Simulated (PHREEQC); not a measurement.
Part of a PHREEQC output (ion-association model, wateq4f.dat) (species under 1e-09 mol/kgw left out):

```
Initial solution 1.

-----------------------------Solution composition------------------------------

	Elements           Molality       Moles

	C(4)              2.700e-03   2.700e-03
	Cl                1.040e-02   1.040e-02
	Fe(2)             5.200e-03   5.200e-03
	N(-3)             3.000e-02   3.000e-02
	Na                2.700e-03   2.700e-03
	S(-2)             3.000e-02   3.000e-02

----------------------------Description of solution----------------------------

                                       pH  =   6.975      Charge balance
                                       pe  =   4.000
                        Activity of water  =   0.999
                 Ionic strength (mol/kgw)  =   2.849e-02
                       Mass of water (kg)  =   1.000e+00
                 Total alkalinity (eq/kg)  =   3.270e-02
                       Total CO2 (mol/kg)  =   2.700e-03
                       Temperature (°C)  =  87.00
                  Electrical balance (eq)  =   1.208e-14
 Percent error, 100*(Cat-|An|)/(Cat+|An|)  =   0.00
                               Iterations  =   8
                                  Total H  = 1.111642e+02
                                  Total O  = 5.551386e+01

----------------------------Distribution of species----------------------------

                                               Log       Log       Log    mole V
   Species          Molality    Activity  Molality  Activity     Gamma  cm³/mol

   OH-             3.743e-06   3.101e-06    -5.427    -5.508    -0.082     (0)
   H+              1.229e-07   1.059e-07    -6.910    -6.975    -0.065      0.00
   H2O             5.551e+01   9.989e-01     1.744    -0.000     0.000     18.63
C(4)          2.700e-03
   HCO3-           2.235e-03   1.881e-03    -2.651    -2.726    -0.075     (0)
   CO2             4.593e-04   4.623e-04    -3.338    -3.335     0.003     (0)
   CO3-2           2.618e-06   1.314e-06    -5.582    -5.882    -0.299     (0)
   NaHCO3          2.370e-06   2.386e-06    -5.625    -5.622     0.003     (0)
   NaCO3-          8.727e-07   7.345e-07    -6.059    -6.134    -0.075     (0)
   FeHCO3+         4.912e-09   4.096e-09    -8.309    -8.388    -0.079     (0)
Cl            1.040e-02
   Cl-             1.040e-02   8.626e-03    -1.983    -2.064    -0.081     (0)
Fe(2)         5.200e-03
   Fe(HS)3-        3.029e-03   2.526e-03    -2.519    -2.598    -0.079     (0)
   Fe(HS)2         2.171e-03   2.185e-03    -2.663    -2.660     0.003     (0)
   Fe+2            4.263e-08   2.177e-08    -7.370    -7.662    -0.292     (0)
   FeHCO3+         4.912e-09   4.096e-09    -8.309    -8.388    -0.079     (0)
   FeOH+           3.584e-09   3.007e-09    -8.446    -8.522    -0.076     (0)
N(-3)         3.000e-02
   NH4+            2.579e-02   2.150e-02    -1.589    -1.668    -0.079     (0)
   NH3             4.215e-03   4.215e-03    -2.375    -2.375     0.000     (0)
Na            2.700e-03
   Na+             2.697e-03   2.255e-03    -2.569    -2.647    -0.078     (0)
   NaHCO3          2.370e-06   2.386e-06    -5.625    -5.622     0.003     (0)
   NaCO3-          8.727e-07   7.345e-07    -6.059    -6.134    -0.075     (0)
S(-2)         3.000e-02
   HS-             1.281e-02   1.061e-02    -1.893    -1.974    -0.082     (0)
   H2S             3.763e-03   3.788e-03    -2.424    -2.422     0.003     (0)
   Fe(HS)3-        3.029e-03   2.526e-03    -2.519    -2.598    -0.079     (0)
   Fe(HS)2         2.171e-03   2.185e-03    -2.663    -2.660     0.003     (0)
   S-2             8.214e-07   4.071e-07    -6.085    -6.390    -0.305     (0)

------------------------------Saturation indices-------------------------------

  Phase               SI** log IAP   log K(360 K,   1 atm)

  CO2(g)           -1.40     -3.34   -1.93  CO2
  FeS(ppt)          1.25     -2.66   -3.92  FeS
  H2(g)           -21.95    -25.32   -3.37  H2
  H2O(g)           -0.18     -0.00    0.18  H2O
  H2S(g)           -0.85     -2.42   -1.57  H2S
  Halite           -6.41     -4.71    1.70  NaCl
  Mackinawite       1.99     -2.66   -4.65  FeS
  Nahcolite        -5.29     -5.37   -0.08  NaHCO3
  Natron          -11.86    -11.18    0.68  Na2CO3:10H2O
  NH3(g)           -3.11     -2.38    0.74  NH3
  O2(g)           -22.06    -25.17   -3.11  O2
  Pyrite           27.39     10.34  -17.05  FeS2
  Siderite         -2.34    -13.54  -11.20  FeCO3
  Siderite(d)(3)   -3.09    -13.54  -10.45  FeCO3
  Sulfur           15.64      1.61  -14.03  S
  Thermonatrite   -10.95    -11.18   -0.23  Na2CO3:H2O
  Trona           -13.48    -16.55   -3.07  NaHCO3:Na2CO3:2H2O

**For a gas, SI = log10(fugacity). Fugacity = pressure * phi / 1 atm.
  For ideal gases, phi = 1.
```

**Question.** What share of the N does its main species hold, and what mean charge does dissolved N carry?

**Answer.** NH4+ holds 86 % of the N; over all its species the charge per N is 0.86.

Precipitation was switched off in this run. Complexes and solids missing from the database can't appear. At this temperature some constants are extrapolated from 25 °C, and those without enthalpy data are left unchanged. The polysulfide entries of wateq4f.dat were taken out for this run. Rows of some solids may be left out of the saturation table. The pe isn't typed and stays at its default of 4, so the indices of metals, sulfur and redox gases mean little. Solids whose constants lack an enthalpy keep their 25 °C log K in the table.
